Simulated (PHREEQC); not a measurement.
Part of a PHREEQC output (ion-association model, wateq4f.dat) (species under 1e-09 mol/kgw left out):

```
Initial solution 1.

-----------------------------Solution composition------------------------------

	Elements           Molality       Moles

	C(4)              1.500e-02   1.500e-02
	Na                1.500e-02   1.500e-02
	Se(6)             5.300e-03   5.300e-03

----------------------------Description of solution----------------------------

                                       pH  =   5.908      Charge balance
                                       pe  =   4.000
                        Activity of water  =   0.999
                 Ionic strength (mol/kgw)  =   2.027e-02
                       Mass of water (kg)  =   1.000e+00
                 Total alkalinity (eq/kg)  =   4.400e-03
                       Total CO2 (mol/kg)  =   1.500e-02
                       Temperature (°C)  =  25.00
                  Electrical balance (eq)  =   5.704e-15
 Percent error, 100*(Cat-|An|)/(Cat+|An|)  =   0.00
                               Iterations  =   7
                                  Total H  = 1.110168e+02
                                  Total O  = 5.556182e+01

----------------------------Distribution of species----------------------------

                                               Log       Log       Log    mole V
   Species          Molality    Activity  Molality  Activity     Gamma  cm³/mol

   H+              1.391e-06   1.237e-06    -5.857    -5.908    -0.051      0.00
   OH-             9.338e-09   8.088e-09    -8.030    -8.092    -0.062     (0)
   H2O             5.551e+01   9.994e-01     1.744    -0.000     0.000     18.07
C(4)          1.500e-02
   CO2             1.060e-02   1.065e-02    -1.975    -1.973     0.002     (0)
   HCO3-           4.373e-03   3.827e-03    -2.359    -2.417    -0.058     (0)
   NaHCO3          2.795e-05   2.808e-05    -4.554    -4.552     0.002     (0)
   CO3-2           2.475e-07   1.451e-07    -6.606    -6.838    -0.232     (0)
   NaCO3-          4.029e-08   3.526e-08    -7.395    -7.453    -0.058     (0)
Na            1.500e-02
   Na+             1.497e-02   1.305e-02    -1.825    -1.884    -0.060     (0)
   NaHCO3          2.795e-05   2.808e-05    -4.554    -4.552     0.002     (0)
   NaCO3-          4.029e-08   3.526e-08    -7.395    -7.453    -0.058     (0)
Se(6)         5.300e-03
   SeO4-2          5.300e-03   3.037e-03    -2.276    -2.518    -0.242     (0)
   HSeO4-          1.973e-07   1.717e-07    -6.705    -6.765    -0.060     (0)

------------------------------Saturation indices-------------------------------

  Phase               SI** log IAP   log K(298 K,   1 atm)

  CO2(g)           -0.50     -1.97   -1.47  CO2
  H2(g)           -19.82    -22.97   -3.15  H2
  H2O(g)           -1.51     -0.00    1.51  H2O
  Nahcolite        -3.75     -4.30   -0.55  NaHCO3
  Natron           -9.30    -10.61   -1.31  Na2CO3:10H2O
  O2(g)           -43.56    -46.45   -2.89  O2
  Thermonatrite   -10.73    -10.61    0.12  Na2CO3:H2O
  Trona           -14.11    -14.91   -0.80  NaHCO3:Na2CO3:2H2O

**For a gas, SI = log10(fugacity). Fugacity = pressure * phi / 1 atm.
  For ideal gases, phi = 1.
```

Question: What share of the C does its main species hold, and what mean charge does dissolved C carry?

Answer: CO2 holds 71 % of the C; over all its species the charge per C is -0.29.

Precipitation was switched off in this run. Rows of some solids may be left out of the saturation table. The pe isn't typed and stays at its default of 4, so the indices of metals, sulfur and redox gases mean little.
